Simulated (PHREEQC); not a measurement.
PHREEQC input (ion-association model, wateq4f.dat):

```
SOLUTION 1
  temp 50
  units mol/kgw
  pH 7 charge
  Cl 0.024
  Ni 0.012
  Br 0.0069
  Na 0.0069
END
```

Output (species under 1e-12 mol/kgw left out):

```
Initial solution 1.

-----------------------------Solution composition------------------------------

	Elements           Molality       Moles

	Br                6.900e-03   6.900e-03
	Cl                2.400e-02   2.400e-02
	Na                6.900e-03   6.900e-03
	Ni                1.200e-02   1.200e-02

----------------------------Description of solution----------------------------

                                       pH  =   5.704      Charge balance
                                       pe  =   4.000
                        Activity of water  =   0.999
                 Ionic strength (mol/kgw)  =   4.199e-02
                       Mass of water (kg)  =   1.000e+00
                 Total alkalinity (eq/kg)  =   3.787e-13
                       Temperature (°C)  =  50.00
                  Electrical balance (eq)  =   5.968e-11
 Percent error, 100*(Cat-|An|)/(Cat+|An|)  =   0.00
                               Iterations  =   5
                                  Total H  = 1.110124e+02
                                  Total O  = 5.550622e+01

----------------------------Distribution of species----------------------------

                                               Log       Log       Log    mole V
   Species          Molality    Activity  Molality  Activity     Gamma  cm³/mol

   H+              2.313e-06   1.978e-06    -5.636    -5.704    -0.068      0.00
   OH-             3.287e-08   2.681e-08    -7.483    -7.572    -0.088     (0)
   H2O             5.551e+01   9.992e-01     1.744    -0.000     0.000     18.23
Br            6.900e-03
   Br-             6.786e-03   5.590e-03    -2.168    -2.253    -0.084     (0)
   NiBr+           1.142e-04   9.405e-05    -3.942    -4.027    -0.084     (0)
Cl            2.400e-02
   Cl-             2.365e-02   1.932e-02    -1.626    -1.714    -0.088     (0)
   NiCl+           3.134e-04   2.582e-04    -3.504    -3.588    -0.084     (0)
   NiCl2           1.794e-05   1.811e-05    -4.746    -4.742     0.004     (0)
Na            6.900e-03
   Na+             6.900e-03   5.701e-03    -2.161    -2.244    -0.083     (0)
Ni            1.200e-02
   Ni+2            1.155e-02   5.320e-03    -1.937    -2.274    -0.337     (0)
   NiCl+           3.134e-04   2.582e-04    -3.504    -3.588    -0.084     (0)
   NiBr+           1.142e-04   9.405e-05    -3.942    -4.027    -0.084     (0)
   NiCl2           1.794e-05   1.811e-05    -4.746    -4.742     0.004     (0)
   NiOH+           2.279e-06   1.878e-06    -5.642    -5.726    -0.084     (0)
   Ni(OH)2         1.345e-10   1.358e-10    -9.871    -9.867     0.004     (0)

------------------------------Saturation indices-------------------------------

  Phase               SI** log IAP   log K(323 K,   1 atm)

  Bunsenite        -1.96      9.13   11.09  NiO
  H2(g)           -19.41    -22.66   -3.25  H2
  H2O(g)           -0.91     -0.00    0.91  H2O
  Halite           -5.59     -3.96    1.63  NaCl
  Ni(OH)2          -3.39      9.13   12.53  Ni(OH)2
  O2(g)           -36.59    -39.62   -3.03  O2

**For a gas, SI = log10(fugacity). Fugacity = pressure * phi / 1 atm.
  For ideal gases, phi = 1.
```

Precipitation was switched off in this run. Constants without temperature data keep their 25 °C values here. Rows of some solids may be left out of the saturation table. The pe isn't typed and stays at its default of 4, so the indices of metals, sulfur and redox gases mean little. Solids whose constants lack an enthalpy keep their 25 °C log K in the table.
